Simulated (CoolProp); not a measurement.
R1234yf at 293.15 K and 3.77 MPa flows at 4 m/s in a round tube of 10 mm bore and 45 µm roughness, fully developed (64/Re and Nu = 3.66 if laminar; Colebrook and Gnielinski if turbulent). Each further row changes one setting.

Values from CoolProp's reference Helmholtz-energy equation of state, Lemmon 2022.

```
case            Reynolds number  Darcy friction factor  pressure drop (Pa/m)  heat-transfer coefficient (W/(m² K))  mass flow (kg/h)
--------------  ---------------  ---------------------  --------------------  ------------------------------------  ----------------
as stated                271000                 0.0298                 26900                                 11500              1280
velocity 8 m/s           541000                 0.0296                107000                                 23000              2550
diameter 20 mm           541000                 0.0245                 11100                                  9940              5110
```

Viscosity comes from a separate model (Bell 2016), an estimate that may be off by 10 % or more. Thermal conductivity comes from a separate model (Perkins 2011).
